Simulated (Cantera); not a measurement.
A freely propagating, adiabatic, planar premixed flame of C2H6 : O2 : N2 = 1 : 3.6 : 18 (molar parts), unburnt at 348 K and 910000 Pa; mixture-averaged transport, grid criteria slope 0.08 and curve 0.16, no radiation.

Computed with Cantera and GRI-Mech 3.0 (53 species, 325 reactions). Burning velocities carry a grid error of a few per cent, more on coarse grids.

Q: Predict: laminar burning velocity; thermal thickness; peak x(CH2CO); peak x(C2H4); peak x(HCO).

A: 
```
Item                          Value
------------------------  ---------
laminar burning velocity  13.8 cm/s
thermal thickness          0.118 mm
peak x(CH2CO)              0.000875
peak x(C2H4)                0.00477
peak x(HCO)                 7.82e-6
```
